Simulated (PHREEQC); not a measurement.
Model water analysis in mmol/kgw, 50 °C, pH 6.73:

```json
[
 {"constituent": "Na", "mmol/kgw": "168"},
 {"constituent": "K", "mmol/kgw": "91.4"},
 {"constituent": "Ca", "mmol/kgw": "7.12"},
 {"constituent": "Mg", "mmol/kgw": "27.5"},
 {"constituent": "Cl", "mmol/kgw": "269"},
 {"constituent": "S(6)", "mmol/kgw": "29.2"},
 {"constituent": "Alkalinity (meq/kgw)", "mmol/kgw": "0.0655"},
 {"constituent": "Br", "mmol/kgw": "2.11"},
 {"constituent": "Ba", "mmol/kgw": "0.02"},
 {"constituent": "Si", "mmol/kgw": "0.266"}
]
```

Valence states are taken as typed.

Equilibrium calculation in PHREEQC: Pitzer model, pitzer.dat.

No solid was allowed to form.

Q: What activity of water, density, osmotic coefficient does the model give?

A: activity of water 0.991; density 1.003 g/cm³; osmotic coefficient 0.879.

Q: In which forms is C present?

A: HCO3- 82 %, CO2 18 % of the C.

Saturation is exceeded, for instance for Barite; the values hold only as long as no solid forms. Away from 25 °C the constants follow the database's enthalpies or fits; those with neither stay at their 25 °C values.
